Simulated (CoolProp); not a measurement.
The fluid at 248.45 K and 3.84 MPa is throttled through a valve to 2.14 MPa with no heat exchange. The same conditions are run with several fluids, on thermodynamics alone (safety and materials aside).

Values from CoolProp's reference Helmholtz-energy equation of state of each fluid (nitrous oxide: Lemmon 2006; R1234ze(E): Thol 2016; propylene: Lemmon 2013; the fluoroketone C6F12O (FK-5-1-12): McLinden 2015; R143a: Lemmon and Jacobsen 2000).

| fluid | temperature change (K) | final density (kg/m³) |
|---|---|---|
| nitrous oxide | [?] | [?] |
| R1234ze(E) | [?] | [?] |
| propylene | +0.6 | [?] |
| the fluoroketone C6F12O (FK-5-1-12) | +0.6 | [?] |
| R143a | [?] | [?] |

**Question.** What belongs in the gaps?

**Answer.** 
- nitrous oxide, temperature change (K): +0.0
- nitrous oxide, final density (kg/m³): 1020
- R1234ze(E), temperature change (K): +0.5
- R1234ze(E), final density (kg/m³): 1310
- propylene, final density (kg/m³): 583
- the fluoroketone C6F12O (FK-5-1-12), final density (kg/m³): 1750
- R143a, temperature change (K): +0.4
- R143a, final density (kg/m³): 1110
